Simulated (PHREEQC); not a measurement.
Solution (25 °C): 4.1 mmol/kgw KOH, 1.4 mmol/kgw H4SiO4 and 25 mmol/kgw KH2PO4. Closed to the air; pH follows from the charge balance.

Equilibrium calculation in PHREEQC: ion-association model, wateq4f.dat.

Q: Give the saturation index SI = log(IAP/K) of Quartz (SiO2), SiO2(a) (SiO2), Chalcedony (SiO2), before anything precipitates. Which could form?

A: Quartz +1.13; SiO2(a) -0.14; Chalcedony +0.70. Supersaturated: Quartz, Chalcedony. (pH 6.27.)

H3PO4, which wateq4f.dat lacks, is added to it with the constant of phreeqc.dat.

A positive SI says that a solid can form, not how fast.
